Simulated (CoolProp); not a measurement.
R1234ze(E) at 236.43 K and 0.223 MPa flows at 6 m/s in a round tube of 25 mm bore and 15 µm roughness, fully developed (64/Re and Nu = 3.66 if laminar; Colebrook and Gnielinski if turbulent). Each further row changes one setting.

Model: reference Helmholtz-energy equation of state, Thol 2016, in CoolProp.

```
case             Reynolds number  Darcy friction factor  pressure drop (Pa/m)  heat-transfer coefficient (W/(m² K))  mass flow (kg/h)
---------------  ---------------  ---------------------  --------------------  ------------------------------------  ----------------
as stated                 474000                 0.0183                 17700                                 10100             14200
velocity 12 m/s           948000                 0.0179                 69000                                 19900             28400
diameter 50 mm            948000                 0.0157                  7580                                  9060             56900
```

Viscosity comes from a separate model (Bell 2016), an estimate that may be off by 10 % or more. Thermal conductivity comes from a separate model (Perkins 2011).
